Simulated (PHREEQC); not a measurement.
PHREEQC input (Pitzer model, pitzer.dat):

```
SOLUTION 1
  temp 25
  units mol/kgw
  pH 7 charge
  Si 2.8e-05
END
```

Output:

```
Initial solution 1.

-----------------------------Solution composition------------------------------

	Elements           Molality       Moles

	Si                2.800e-05   2.800e-05

----------------------------Description of solution----------------------------

                                       pH  =   6.923      Charge balance
                                       pe  =   4.000
    Specific Conductance (µS/cm,  25°C)  = 0
                        Density (g/cm³)  =   0.99704
                               Volume (L)  =   1.00297
                        Activity of water  =   1.000
                 Ionic strength (mol/kgw)  =   1.194e-07
                       Mass of water (kg)  =   1.000e+00
                 Total alkalinity (eq/kg)  =   1.046e-21
                       Temperature (°C)  =  25.00
                  Electrical balance (eq)  =  -1.046e-21
 Percent error, 100*(Cat-|An|)/(Cat+|An|)  =  -0.00
                               Iterations  =   5
                         Gamma iterations  =   2
                      Osmotic coefficient  =   1.00000
                         Density of water  =   0.99704
                                  Total H  = 1.110125e+02
                                  Total O  = 5.550633e+01

----------------------------Distribution of species----------------------------

                                                    MacInnes  MacInnes
                                MacInnes       Log       Log       Log    mole V
   Species          Molality    Activity  Molality  Activity     Gamma  cm³/mol

   H+              1.194e-07   1.194e-07    -6.923    -6.923    -0.000      0.00
   OH-             8.484e-08   8.480e-08    -7.071    -7.072    -0.000     -4.14
   H2O             5.551e+01   1.000e+00     1.744    -0.000     0.000     18.07
Si            2.800e-05
   H4SiO4          2.797e-05   2.797e-05    -4.553    -4.553     0.000     52.08
   H3SiO4-         3.456e-08   3.455e-08    -7.461    -7.462    -0.000     27.94
   H2SiO4-2        1.972e-14   1.969e-14   -13.705   -13.706    -0.001     (0)

------------------------------Saturation indices-------------------------------

  Phase               SI** log IAP   log K(298 K,   1 atm)

  Chalcedony       -1.00     -4.55   -3.55  SiO2
  H2O(g)           -1.50     -0.00    1.50  H2O
  Quartz           -0.57     -4.55   -3.98  SiO2
  SiO2(a)          -1.89     -4.55   -2.66  SiO2

**For a gas, SI = log10(fugacity). Fugacity = pressure * phi / 1 atm.
  For ideal gases, phi = 1.
```

No solid was allowed to form. Complexes and solids missing from the database can't appear. Rows of some solids may be left out of the saturation table. The pe isn't typed and stays at its default of 4, so the indices of metals, sulfur and redox gases mean little. The printed conductance leaves out ions that have no diffusion coefficient in the database.
